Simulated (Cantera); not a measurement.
A Cantera script and its output.

```python
import numpy as np
import cantera as ct

gas = ct.Solution("gri30.yaml")
gas.TPX = 600, 54000, {'C2H6': 1, 'O2': 3.18, 'N2': 15.6}
flame = ct.FreeFlame(gas, width=0.062)
flame.set_refine_criteria(ratio=3, slope=0.08, curve=0.16)
flame.transport_model = "mixture-averaged"
flame.solve(loglevel=0, auto=True)
z, T = flame.grid, flame.T
thick = (T[-1] - T[0]) / np.gradient(T, z).max()
show = ['C2H6', 'O2', 'CH2O', 'NO', 'CH3', 'CH2']
print(f"laminar burning velocity  {flame.velocity[0] * 100:.3f} cm/s")
print(f"burnt temperature         {T[-1]:.1f} K")
print(f"thermal thickness         {thick * 1e3:.4f} mm")
print(f"grid points               {len(z)}")
z0 = z[flame.heat_release_rate.argmax()]
print(f"{'z/mm':>9s}{'T/K':>9s}{'u/(m/s)':>9s}" + "".join(f"{s:>11s}" for s in show))
rows = []
for k in (-3, -2, -1.5, -1, -0.5, -0.25, 0, 0.25, 0.5, 1, 2, 4, 8):
    zz = z0 + k * thick
    rows.append([k * thick, np.interp(zz, z, T), np.interp(zz, z, flame.velocity),
                 *(np.interp(zz, z, flame.X[gas.species_index(s)]) for s in show)])
    print(f"{rows[-1][0] * 1e3:9.3f}{rows[-1][1]:9.1f}{rows[-1][2]:9.3f}" + "".join(f"{x:11.3e}" for x in rows[-1][3:]))
```

Output:

```
laminar burning velocity  107.396 cm/s
burnt temperature         2187.3 K
thermal thickness         0.6354 mm
grid points               148
     z/mm      T/K  u/(m/s)       C2H6         O2       CH2O         NO        CH3        CH2
   -1.906    600.2    1.076  5.049e-02  1.605e-01  2.026e-07  3.138e-10  6.793e-10  1.942e-21
   -1.271    602.1    1.081  5.037e-02  1.600e-01  3.070e-06  3.681e-09  7.864e-09  5.291e-18
   -0.953    609.9    1.099  5.013e-02  1.590e-01  1.930e-05  1.928e-08  5.410e-08  3.940e-15
   -0.635    660.0    1.198  4.882e-02  1.542e-01  1.697e-04  1.535e-07  1.507e-06  1.638e-11
   -0.318    982.0    1.822  3.583e-02  1.256e-01  1.433e-03  1.936e-06  3.369e-04  1.601e-07
   -0.159   1343.1    2.543  1.629e-02  9.067e-02  1.729e-03  4.984e-06  2.401e-03  8.143e-06
    0.000   1691.7    3.256  1.251e-03  5.020e-02  7.153e-04  1.041e-05  2.358e-03  6.521e-05
    0.159   1836.7    3.542  5.828e-06  2.596e-02  9.072e-05  1.820e-05  2.104e-04  2.169e-05
    0.318   1872.3    3.600  5.130e-09  1.671e-02  4.795e-06  2.376e-05  9.846e-06  1.380e-06
    0.635   1903.5    3.641  4.074e-14  1.184e-02  1.393e-08  2.833e-05  3.156e-08  3.602e-09
    1.271   1941.6    3.699  8.069e-20  9.780e-03  1.051e-10  3.217e-05  3.003e-12  2.855e-13
    2.542   1990.1    3.779  4.991e-25  8.199e-03  9.358e-11  3.762e-05  3.488e-15  4.816e-16
    5.083   2047.7    3.874  3.579e-28  6.314e-03  8.271e-11  4.622e-05  1.953e-15  3.129e-16
```

Detailed kinetics in Cantera: GRI-Mech 3.0 (53 species, 325 reactions). Burning velocities carry a grid error of a few per cent, more on coarse grids.
